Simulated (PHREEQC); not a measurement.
Acid mine or pickling water

Model water analysis in mg/L, 25 °C, pH 3.76, pe 12:

```tsv
constituent	mg/L
Na	344
K	105
Ca	486
Mg	228
Cl	160
S(6) as SO4	2880
Ba	2.75
Fe(3)	4.59
```

Valence states are taken as typed.

All values are PHREEQC results (ion-association model, phreeqc.dat), not measurements.

| Quantity | Result |
|---|---|
| ionic strength | 0.0776 mol/kgw |
| specific conductance | 4540 µS/cm |
| density | 1.001 g/cm³ |
| total alkalinity | -0.485 meq/kg |
| charge-balance error | -3.6 % |

| species | molality | activity | log γ |
|---|---|---|---|
| SO4-2 | 0.0203 | 0.00822 | -0.393 |
| Na+ | 0.0144 | 0.0115 | -0.097 |
| Ca+2 | 0.00759 | 0.00319 | -0.377 |
| Mg+2 | 0.00517 | 0.00224 | -0.362 |
| CaSO4 | 0.00458 | 0.00466 | 0.008 |
| Cl- | 0.00453 | 0.00356 | -0.105 |
| MgSO4 | 0.00425 | 0.00432 | 0.008 |
| K+ | 0.00255 | 0.00200 | -0.106 |
| NaSO4- | 0.000592 | 0.000476 | -0.095 |

No solid was allowed to form. The solution is supersaturated, for example in Barite, Jarosite-K, so a real one may precipitate; this is no full list.
